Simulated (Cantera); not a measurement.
Cantera with NASA thermochemical tables; ideal gases at 1 bar, condensed phases pure. Values are per mole of reaction as written; species without (g) are pure solids or liquids, kept so even where they would boil at 1 bar.

3 OH(g) + Cr₂N = O₃(g) + 2 Cr + NH₃(g), with ΔH° = 103.3 kJ and ΔS° = -137.3 J/K at 300 K.

Q: How far is the shortcut ΔG° ≈ ΔH°(300 K) − T·ΔS°(300 K) from the full temperature-dependent value at 650, 750, 850, 950, 1050, 1150, 1250, 1350, 1450 K?

A: 
```csv
T (K),shortcut (kJ),full (kJ),difference (kJ),difference in log10 K
650,192.6,196.9,-4.3,0.35
750,206.3,212.7,-6.4,0.45
850,220.0,228.7,-8.7,0.53
950,233.8,244.8,-11.0,0.61
1050,247.5,260.9,-13.5,0.67
1150,261.2,277.2,-15.9,0.72
1250,275.0,293.4,-18.5,0.77
1350,288.7,309.7,-21.1,0.81
1450,302.4,326.0,-23.6,0.85
```
The shortcut ignores the heat-capacity change of the reaction.
